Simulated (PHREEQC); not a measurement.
PHREEQC input (ion-association model, phreeqc.dat):

```
SOLUTION 1
  temp 20
  units mmol/kgw
  pH 7 charge
  S(6) 10.65
  Al 2
  Mg 0.15
  C(4) 0.64
  Na 15.64
END
```

Output (species under 1e-08 mol/kgw left out):

```
Initial solution 1.

-----------------------------Solution composition------------------------------

	Elements           Molality       Moles

	Al                2.000e-03   2.000e-03
	C(4)              6.400e-04   6.400e-04
	Mg                1.500e-04   1.500e-04
	Na                1.564e-02   1.564e-02
	S(6)              1.065e-02   1.065e-02

----------------------------Description of solution----------------------------

                                       pH  =   5.374      Charge balance
                                       pe  =   4.000
    Specific Conductance (µS/cm,  20°C)  = 1656
                        Density (g/cm³)  =   0.99957
                               Volume (L)  =   1.00191
                        Activity of water  =   1.000
                 Ionic strength (mol/kgw)  =   2.774e-02
                       Mass of water (kg)  =   1.000e+00
                 Total alkalinity (eq/kg)  =   6.400e-04
                       Total CO2 (mol/kg)  =   6.400e-04
                       Temperature (°C)  =  20.00
                  Electrical balance (eq)  =   3.469e-18
 Percent error, 100*(Cat-|An|)/(Cat+|An|)  =   0.00
                               Iterations  =  10
                                  Total H  = 1.110131e+02
                                  Total O  = 5.555074e+01

----------------------------Distribution of species----------------------------

                                               Log       Log       Log    mole V
   Species          Molality    Activity  Molality  Activity     Gamma  cm³/mol

   H+              4.815e-06   4.227e-06    -5.317    -5.374    -0.056      0.00
   H2O             5.551e+01   9.995e-01     1.744    -0.000     0.000     18.05
Al            2.000e-03
   AlSO4+          1.192e-03   1.020e-03    -2.924    -2.991    -0.068     (0)
   Al+3            2.353e-04   7.297e-05    -3.628    -4.137    -0.508    -41.26
   AlOH+2          2.246e-04   1.234e-04    -3.649    -3.909    -0.260    -27.22
   Al(SO4)2-       1.738e-04   1.487e-04    -3.760    -3.828    -0.068     (0)
   Al(OH)2+        1.694e-04   1.458e-04    -3.771    -3.836    -0.065     (0)
   Al(OH)3         3.450e-06   3.472e-06    -5.462    -5.459     0.003     (0)
   Al(OH)4-        1.701e-06   1.456e-06    -5.769    -5.837    -0.068     (0)
C(4)          6.400e-04
   CO2             5.737e-04   5.774e-04    -3.241    -3.239     0.003     34.19
   HCO3-           6.582e-05   5.667e-05    -4.182    -4.247    -0.065     24.47
   NaHCO3          4.274e-07   4.302e-07    -6.369    -6.366     0.003      1.80
   MgHCO3+         4.145e-08   3.535e-08    -7.382    -7.452    -0.069      5.42
Mg            1.500e-04
   Mg+2            9.750e-05   5.438e-05    -4.011    -4.265    -0.254    -21.27
   MgSO4           5.246e-05   5.279e-05    -4.280    -4.277     0.003      5.63
   MgHCO3+         4.145e-08   3.535e-08    -7.382    -7.452    -0.069      5.42
Na            1.564e-02
   Na+             1.529e-02   1.312e-02    -1.816    -1.882    -0.067     -1.57
   NaSO4-          3.491e-04   3.005e-04    -3.457    -3.522    -0.065     15.03
   NaHCO3          4.274e-07   4.302e-07    -6.369    -6.366     0.003      1.80
S(6)          1.065e-02
   SO4-2           8.707e-03   4.721e-03    -2.060    -2.326    -0.266     14.28
   AlSO4+          1.192e-03   1.020e-03    -2.924    -2.991    -0.068     (0)
   NaSO4-          3.491e-04   3.005e-04    -3.457    -3.522    -0.065     15.03
   Al(SO4)2-       1.738e-04   1.487e-04    -3.760    -3.828    -0.068     (0)
   MgSO4           5.246e-05   5.279e-05    -4.280    -4.277     0.003      5.63
   HSO4-           2.039e-06   1.744e-06    -5.691    -5.759    -0.068     40.03

------------------------------Saturation indices-------------------------------

  Phase               SI** log IAP   log K(293 K,   1 atm)

  Al(OH)3(a)        0.85     11.98   11.13  Al(OH)3
  CO2(g)           -1.83     -3.24   -1.41  CO2
  Gibbsite          3.59     11.98    8.40  Al(OH)3
  H2(g)           -18.79    -21.88   -3.09  H2
  H2O(g)           -1.63     -0.00    1.63  H2O
  O2(g)           -47.42    -50.27   -2.85  O2

**For a gas, SI = log10(fugacity). Fugacity = pressure * phi / 1 atm.
  For ideal gases, phi = 1.
```

This is a speciation only: nothing precipitates in the calculation. The solution is supersaturated, for example in Al(OH)3(a), Gibbsite (slow to form), so a real one may precipitate; this is no full list. Rows of some solids may be left out of the saturation table. The pe isn't typed and stays at its default of 4, so the indices of metals, sulfur and redox gases mean little. The printed conductance leaves out ions that have no diffusion coefficient in the database.
